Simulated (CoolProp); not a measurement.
A single-stage vapour-compression cycle with the fluid: evaporating at 286.15 K (dew point), condensing at 321.15 K (bubble point), superheat 10 K, subcooling 5 K, compressor efficiency 0.7, no pressure losses. The same conditions are run with several fluids, on thermodynamics alone (safety and materials aside).

Values from CoolProp's reference Helmholtz-energy equation of state of each fluid (isobutene: Lemmon 2005; R142b: Lemmon 2006; propyne: Polt 1992; R125: Lemmon 2005; R1234yf: Lemmon 2022; R1224YDZ: Akasaka 2023). The equations of Platzer and Polt are older, rougher fits.

| fluid | cooling COP | pressure ratio | discharge temperature (K) | refrigerating effect (kJ/kg) | volumetric capacity (kJ/m³) |
|---|---|---|---|---|---|
| isobutene | 5.13 | 2.78 | 338.9 | 316 | 1600 |
| R142b | (withheld) | 2.82 | 342.7 | 179 | (withheld) |
| propyne | 5.13 | 2.66 | 355.0 | 427 | (withheld) |
| R125 | 4.28 | 2.44 | (withheld) | (withheld) | 5260 |
| R1234yf | (withheld) | 2.58 | 334.4 | 122 | 3080 |
| R1224YDZ | 5.15 | 3.31 | 335.6 | (withheld) | 850 |

Task: What belongs in the gaps?

Result: 
- R142b, cooling COP: 5.12
- R142b, volumetric capacity (kJ/m³): 1790
- propyne, volumetric capacity (kJ/m³): 3050
- R125, discharge temperature (K): 337.4
- R125, refrigerating effect (kJ/kg): 89.5
- R1234yf, cooling COP: 4.78
- R1224YDZ, refrigerating effect (kJ/kg): 144
